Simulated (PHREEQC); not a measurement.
Consider water at 75 °C with 0.0074 mol/kgw BaCl2, 0.00036 mol/kgw Na2SO4 and 0.48 mol/kgw NaCl. Closed to the air; pH follows from the charge balance.

Computed with PHREEQC (ion-association model, phreeqc.dat).

Each row changes one thing in this solution. This is a speciation only: nothing precipitates in the calculation.

```tsv
case	pH	BaOH+ (mol/kgw)	SI of Halite (NaCl)
as made	6.30	1.37e-10	-2.60
Na2SO4 left out	6.30	?	-2.60
NaCl from 0.48 to 0.432 mol/kgw	6.31	?	?
temperature from 75 to 80 °C	6.25	1.20e-10	-2.60
0.027 mol/kgw NH3 added	9.56	2.49e-7	-2.60
NaCl replaced by SrCl2 at the same molality	6.28	1.19e-10	-5.14
temperature from 75 to 30 °C	6.88	?	-2.53
NaCl from 0.48 to 0.048 mol/kgw	6.33	?	-4.34
```

**Question.** Fill in the missing entries.

**Answer.** 
- Na2SO4 left out, BaOH+ (mol/kgw): 1.36e-10
- NaCl from 0.48 to 0.432 mol/kgw, BaOH+ (mol/kgw): 1.41e-10
- NaCl from 0.48 to 0.432 mol/kgw, SI of Halite (NaCl): -2.68
- temperature from 75 to 30 °C, BaOH+ (mol/kgw): 5.75e-10
- NaCl from 0.48 to 0.048 mol/kgw, BaOH+ (mol/kgw): 2.51e-10

The ionic strength passes 0.7 mol/kgw, the rough limit of the ion-association models, in NaCl replaced by SrCl2 at the same molality. Some of these states are supersaturated (in Barite, Celestite, for instance). Constants without temperature data keep their 25 °C values here.
